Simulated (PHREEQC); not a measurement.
Part of a PHREEQC output (ion-association model, wateq4f.dat) (species under 1e-09 mol/kgw left out):

```
Initial solution 1.

-----------------------------Solution composition------------------------------

	Elements           Molality       Moles

	F                 1.550e-01   1.550e-01
	N(-3)             4.500e-04   4.500e-04
	Si                7.600e-04   7.600e-04

----------------------------Description of solution----------------------------

                                       pH  =   2.006      Charge balance
                                       pe  =   4.000
                        Activity of water  =   0.998
                 Ionic strength (mol/kgw)  =   1.208e-02
                       Mass of water (kg)  =   1.000e+00
                 Total alkalinity (eq/kg)  =  -1.546e-01
                       Temperature (°C)  =  20.00
                  Electrical balance (eq)  =   2.697e-16
 Percent error, 100*(Cat-|An|)/(Cat+|An|)  =   0.00
                               Iterations  =  16
                                  Total H  = 1.111658e+02
                                  Total O  = 5.550622e+01

----------------------------Distribution of species----------------------------

                                               Log       Log       Log    mole V
   Species          Molality    Activity  Molality  Activity     Gamma  cm³/mol

   H+              1.087e-02   9.866e-03    -1.964    -2.006    -0.042      0.00
   H2O             5.551e+01   9.977e-01     1.744    -0.001     0.000     18.05
F             1.550e-01
   HF              8.889e-02   8.913e-02    -1.051    -1.050     0.001     (0)
   H2F2            2.467e-02   2.474e-02    -1.608    -1.607     0.001     (0)
   F-              7.378e-03   6.585e-03    -2.132    -2.181    -0.049     (0)
   HF2-            2.420e-03   2.160e-03    -2.616    -2.666    -0.049     (0)
   SiF6-2          7.600e-04   4.925e-04    -3.119    -3.308    -0.188     (0)
N(-3)         4.500e-04
   NH4+            4.500e-04   4.027e-04    -3.347    -3.395    -0.048     (0)
Si            7.600e-04
   SiF6-2          7.600e-04   4.925e-04    -3.119    -3.308    -0.188     (0)

------------------------------Saturation indices-------------------------------

  Phase               SI** log IAP   log K(293 K,   1 atm)

  Chalcedony       -8.97    -12.58   -3.61  SiO2
  Cristobalite     -8.93    -12.58   -3.66  SiO2
  H2(g)           -12.01    -15.14   -3.13  H2
  H2O(g)           -1.64     -0.00    1.64  H2O
  NH3(g)          -12.66    -10.79    1.87  NH3
  O2(g)           -60.89    -63.74   -2.85  O2
  Quartz           -8.53    -12.58   -4.06  SiO2
  Silicagel        -9.51    -12.58   -3.07  SiO2
  SiO2(a)          -9.83    -12.58   -2.75  SiO2

**For a gas, SI = log10(fugacity). Fugacity = pressure * phi / 1 atm.
  For ideal gases, phi = 1.
```

What share of the F does its main species hold, and what mean charge does dissolved F carry?

HF holds 57 % of the F; over all its species the charge per F is -0.07.

This is a speciation only: nothing precipitates in the calculation. wateq4f.dat counts part of the HF as a dimer, H2F2, which phreeqc.dat doesn't know; its constant is uncertain. SiF6-2 is the database's only silicon fluoride. Rows of some solids may be left out of the saturation table. The pe isn't typed and stays at its default of 4, so the indices of metals, sulfur and redox gases mean little.
